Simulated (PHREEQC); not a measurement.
PHREEQC input (ion-association model, phreeqc.dat):

```
SOLUTION 1
  temp 25
  units mmol/kgw
  pH 7 charge
  K 18
END
```

Output (species under 1e-12 mol/kgw left out):

```
Initial solution 1.

-----------------------------Solution composition------------------------------

	Elements           Molality       Moles

	K                 1.800e-02   1.800e-02

----------------------------Description of solution----------------------------

                                       pH  =  12.191      Charge balance
                                       pe  =   4.000
    Specific Conductance (µS/cm,  25°C)  = 4461
                        Density (g/cm³)  =   0.99796
                               Volume (L)  =   1.00306
                        Activity of water  =   0.999
                 Ionic strength (mol/kgw)  =   1.800e-02
                       Mass of water (kg)  =   1.000e+00
                 Total alkalinity (eq/kg)  =   1.800e-02
                       Temperature (°C)  =  25.00
                  Electrical balance (eq)  =  -1.041e-16
 Percent error, 100*(Cat-|An|)/(Cat+|An|)  =  -0.00
                               Iterations  =   6
                                  Total H  = 1.110304e+02
                                  Total O  = 5.552422e+01

----------------------------Distribution of species----------------------------

                                               Log       Log       Log    mole V
   Species          Molality    Activity  Molality  Activity     Gamma  cm³/mol

   OH-             1.800e-02   1.570e-02    -1.745    -1.804    -0.059     -3.99
   H2O             5.551e+01   9.994e-01     1.744    -0.000     0.000     18.07
K             1.800e-02
   K+              1.800e-02   1.571e-02    -1.745    -1.804    -0.059      9.10

------------------------------Saturation indices-------------------------------

  Phase               SI** log IAP   log K(298 K,   1 atm)

  H2(g)           -32.43    -35.53   -3.10  H2
  H2O(g)           -1.50     -0.00    1.50  H2O
  O2(g)           -18.42    -21.32   -2.89  O2

**For a gas, SI = log10(fugacity). Fugacity = pressure * phi / 1 atm.
  For ideal gases, phi = 1.
```

No solid was allowed to form. Rows of some solids may be left out of the saturation table. The pe isn't typed and stays at its default of 4, so the indices of metals, sulfur and redox gases mean little.
